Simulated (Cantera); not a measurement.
Standard-state values (1 bar) from the NASA 1993 polynomials, evaluated with Cantera. Values are per mole of reaction as written; species without (g) are pure solids or liquids, kept so even where they would boil at 1 bar.

4 NbO2(g) + 2 NO(g) = N2(g) + 2 Nb2O5, with ΔH° = -3181.5 kJ and ΔS° = -1046.4 J/K at 300 K.

Task: How far is the shortcut ΔG° ≈ ΔH°(300 K) − T·ΔS°(300 K) from the full temperature-dependent value at 1773, 1923, 2073, 2223, 2373, 2523, 2673, 2823, 2973 K?

Result: 
```csv
T (K),shortcut (kJ),full (kJ),difference (kJ),difference in log10 K,condensed phases
1773,-1326.2,-1458.1,131.9,-3.89,Nb2O5(s)
1923,-1169.2,-1340.8,171.5,-4.66,Nb2O5(l)
2073,-1012.3,-1227.4,215.1,-5.42,Nb2O5(l)
2223,-855.3,-1116.4,261.1,-6.13,Nb2O5(l)
2373,-698.3,-1007.5,309.2,-6.81,Nb2O5(l)
2523,-541.4,-900.7,359.4,-7.44,Nb2O5(l)
2673,-384.4,-795.9,411.5,-8.04,Nb2O5(l)
2823,-227.4,-692.8,465.4,-8.61,Nb2O5(l)
2973,-70.5,-591.5,521.0,-9.15,Nb2O5(l)
```
The shortcut ignores heat capacities and the phase changes listed.
